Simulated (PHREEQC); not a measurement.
PHREEQC input (ion-association model, wateq4f.dat):

```
SOLUTION 1
  temp 40
  units mol/kgw
  pH 7 charge
  S(6) 0.014
  Ag 0.028
  F 0.0025
  N(5) 0.26
  Cu(2) 0.13
END
```

Output (species under 1e-10 mol/kgw left out):

```
Initial solution 1.

-----------------------------Solution composition------------------------------

	Elements           Molality       Moles

	Ag                2.800e-02   2.800e-02
	Cu(2)             1.300e-01   1.300e-01
	F                 2.500e-03   2.500e-03
	N(5)              2.600e-01   2.600e-01
	S(6)              1.400e-02   1.400e-02

----------------------------Description of solution----------------------------

                                       pH  =   3.020      Charge balance
                                       pe  =   4.000
                        Activity of water  =   0.993
                 Ionic strength (mol/kgw)  =   3.985e-01
                       Mass of water (kg)  =   1.000e+00
                 Total alkalinity (eq/kg)  =  -2.500e-03
                       Temperature (°C)  =  40.00
                  Electrical balance (eq)  =   3.065e-12
 Percent error, 100*(Cat-|An|)/(Cat+|An|)  =   0.00
                               Iterations  =   8
                                  Total H  = 1.110149e+02
                                  Total O  = 5.634222e+01

----------------------------Distribution of species----------------------------

                                               Log       Log       Log    mole V
   Species          Molality    Activity  Molality  Activity     Gamma  cm³/mol

   H+              1.245e-03   9.555e-04    -2.905    -3.020    -0.115      0.00
   H2O             5.551e+01   9.928e-01     1.744    -0.003     0.000     18.16
Ag            2.800e-02
   Ag+             2.589e-02   1.875e-02    -1.587    -1.727    -0.140     (0)
   AgNO3           1.420e-03   1.556e-03    -2.848    -2.808     0.040     (0)
   AgSO4-          6.729e-04   4.873e-04    -3.172    -3.312    -0.140     (0)
   AgF             1.841e-05   2.018e-05    -4.735    -4.695     0.040     (0)
Cu(2)         1.300e-01
   Cu+2            1.218e-01   3.151e-02    -0.914    -1.502    -0.587     (0)
   CuSO4           7.655e-03   8.390e-03    -2.116    -2.076     0.040     (0)
   CuF+            5.330e-04   3.860e-04    -3.273    -3.413    -0.140     (0)
   Cu2(OH)2+2      7.039e-07   1.936e-07    -6.152    -6.713    -0.561     (0)
   CuOH+           4.957e-07   3.273e-07    -6.305    -6.485    -0.180     (0)
   Cu(OH)2         6.483e-10   7.106e-10    -9.188    -9.148     0.040     (0)
F             2.500e-03
   HF              1.020e-03   1.118e-03    -2.992    -2.952     0.040     (0)
   F-              9.170e-04   5.906e-04    -3.038    -3.229    -0.191     (0)
   CuF+            5.330e-04   3.860e-04    -3.273    -3.413    -0.140     (0)
   AgF             1.841e-05   2.018e-05    -4.735    -4.695     0.040     (0)
   HF2-            4.302e-06   2.770e-06    -5.366    -5.557    -0.191     (0)
   H2F2            1.703e-06   1.866e-06    -5.769    -5.729     0.040     (0)
N(5)          2.600e-01
   NO3-            2.586e-01   1.619e-01    -0.587    -0.791    -0.203     (0)
   AgNO3           1.420e-03   1.556e-03    -2.848    -2.808     0.040     (0)
S(6)          1.400e-02
   CuSO4           7.655e-03   8.390e-03    -2.116    -2.076     0.040     (0)
   SO4-2           5.442e-03   1.182e-03    -2.264    -2.927    -0.663     (0)
   AgSO4-          6.729e-04   4.873e-04    -3.172    -3.312    -0.140     (0)
   HSO4-           2.298e-04   1.552e-04    -3.639    -3.809    -0.171     (0)

------------------------------Saturation indices-------------------------------

  Phase               SI** log IAP   log K(313 K,   1 atm)

  Ag2O             -9.63      2.58   12.21  Ag2O
  AgF:4H2O         -5.67     -4.97    0.70  AgF:4H2O
  AgMetal           6.90     -5.73  -12.62  Ag
  Antlerite        -3.66      4.63    8.29  Cu3(OH)4SO4
  Brochantite      -6.17      9.17   15.34  Cu4(OH)6SO4
  Chalcanthite     -1.86     -4.44   -2.59  CuSO4:5H2O
  Cu(OH)2          -3.57      4.53    8.10  Cu(OH)2
  Cu2(OH)3NO3      -3.38      5.26    8.63  Cu2(OH)3NO3
  CuF2             -6.87     -7.96   -1.09  CuF2
  CuF2:2H2O        -3.29     -7.97   -4.68  CuF2:2H2O
  CuOCuSO4        -10.18      0.11   10.28  CuO:CuSO4
  CuSO4            -6.80     -4.43    2.37  CuSO4
  H2(g)           -14.04    -17.25   -3.21  H2
  H2O(g)           -1.14     -0.00    1.14  H2O
  Langite          -6.24      9.16   15.40  Cu4(OH)6SO4:H2O
  O2(g)           -50.29    -53.27   -2.98  O2
  Tenorite         -2.55      4.53    7.08  CuO

**For a gas, SI = log10(fugacity). Fugacity = pressure * phi / 1 atm.
  For ideal gases, phi = 1.
```

Precipitation was switched off in this run. At this temperature some constants are extrapolated from 25 °C, and those without enthalpy data are left unchanged. Rows of some solids may be left out of the saturation table. The pe isn't typed and stays at its default of 4, so the indices of metals, sulfur and redox gases mean little. Solids whose constants lack an enthalpy keep their 25 °C log K in the table.
